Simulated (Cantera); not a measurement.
Input (Python, Cantera) and output of one run.

```python
import numpy as np
import cantera as ct

gas_names = """
    N NO O3 VO2
""".split()
cond_names = """
    VO(s) VO(L) VN(s) V2O4(I) V2O4(II) V2O4(L) V2O5(s) V2O5(L) V2O3(s) V2O3(L)
""".split()


def load(file, names, dense=False):
    # The tables refer to 1 bar. Condensed volumes are neglected.
    table = {s.name: s for s in ct.Species.list_from_file(file)}
    out = []
    for n in names:
        d = dict(table[n].input_data)
        d["thermo"] = dict(d["thermo"], **{"reference-pressure": 1e5})
        if dense:
            d["equation-of-state"] = {"model": "constant-volume", "density": "1e6 g/cm^3"}
        out.append(ct.Species.from_dict(d))
    return out


species = {s.name: s for s in load("nasa_gas.yaml", gas_names) + load("nasa_condensed.yaml", cond_names)}
# Each term lists the table entries of one substance; the one whose range holds T is used.
reactions = {
    '2 N(g) + VO = NO(g) + VN':
        [(-2, ['N']), (-1, ['VO(s)', 'VO(L)']), (1, ['NO']), (1, ['VN(s)'])],
    '3 V2O4 + O3(g) = 3 V2O5':
        [(-3, ['V2O4(I)', 'V2O4(II)', 'V2O4(L)']), (-1, ['O3']), (3, ['V2O5(s)', 'V2O5(L)'])],
    'V2O5 + V2O3 = 4 VO2(g)':
        [(-1, ['V2O5(s)', 'V2O5(L)']), (-1, ['V2O3(s)', 'V2O3(L)']), (4, ['VO2'])],
}


def pick(names, T):
    return next(species[n] for n in names if species[n].thermo.min_temp <= T <= species[n].thermo.max_temp)


results = []
for label, terms in reactions.items():
    print(label)
    print("     T/K   dH/kJ  dS/(J/K)   dG/kJ   log10 K")
    for T in [1050, 1150, 1250, 1350, 1450, 1550, 1650, 1750, 1850, 1950, 2050]:
        used = [(nu, pick(names, T)) for nu, names in terms]
        dH = sum(nu * s.thermo.h(T) for nu, s in used) / 1e6
        dS = sum(nu * s.thermo.s(T) for nu, s in used) / 1e3
        dG = dH - T * dS / 1e3
        logK = -dG * 1e6 / (ct.gas_constant * T * np.log(10))
        results.append((label, T, dH, dS, dG, logK, [s.name for _, s in used]))
        print(f"{T:8g} {dH:8.1f} {dS:8.1f} {dG:8.1f} {logK:8.2f}")
```

Result:

```
2 N(g) + VO = NO(g) + VN
     T/K   dH/kJ  dS/(J/K)   dG/kJ   log10 K
    1050   -651.3   -118.2   -527.2    26.23
    1150   -652.8   -119.5   -515.3    23.41
    1250   -654.2   -120.7   -503.3    21.03
    1350   -655.7   -121.9   -491.2    19.01
    1450   -657.2   -122.9   -479.0    17.25
    1550   -658.7   -123.9   -466.6    15.72
    1650   -660.2   -124.9   -454.2    14.38
    1750   -661.8   -125.8   -441.6    13.18
    1850   -663.4   -126.7   -429.0    12.11
    1950   -665.0   -127.6   -416.3    11.15
    2050   -666.7   -128.4   -403.5    10.28
3 V2O4 + O3(g) = 3 V2O5
     T/K   dH/kJ  dS/(J/K)   dG/kJ   log10 K
    1050   -336.1    -19.3   -315.9    15.71
    1150   -333.3    -16.8   -314.1    14.27
    1250   -331.3    -15.0   -312.5    13.06
    1350   -329.9    -13.9   -311.1    12.04
    1450   -329.2    -13.4   -309.7    11.16
    1550   -329.3    -13.5   -308.3    10.39
    1650   -330.1    -14.0   -307.0     9.72
    1750   -331.7    -14.9   -305.5     9.12
    1850   -673.6   -203.1   -297.8     8.41
    1950   -687.0   -210.2   -277.2     7.42
    2050   -700.7   -217.0   -255.8     6.52
V2O5 + V2O3 = 4 VO2(g)
     T/K   dH/kJ  dS/(J/K)   dG/kJ   log10 K
    1050   1707.8    657.2   1017.8   -50.63
    1150   1697.1    647.4    952.5   -43.26
    1250   1686.2    638.3    888.3   -37.12
    1350   1675.0    629.8    824.9   -31.91
    1450   1663.7    621.7    762.3   -27.46
    1550   1652.1    613.9    700.5   -23.61
    1650   1640.3    606.5    639.5   -20.24
    1750   1628.2    599.4    579.2   -17.29
    1850   1615.8    592.5    519.6   -14.67
    1950   1603.1    585.9    460.7   -12.34
    2050   1590.1    579.4    402.4   -10.25
```

Cantera with NASA thermochemical tables; ideal gases at 1 bar, condensed phases pure. VN, VO: taken at fixed stoichiometry. Condensed species are held in their standard states even where they would react or evaporate.
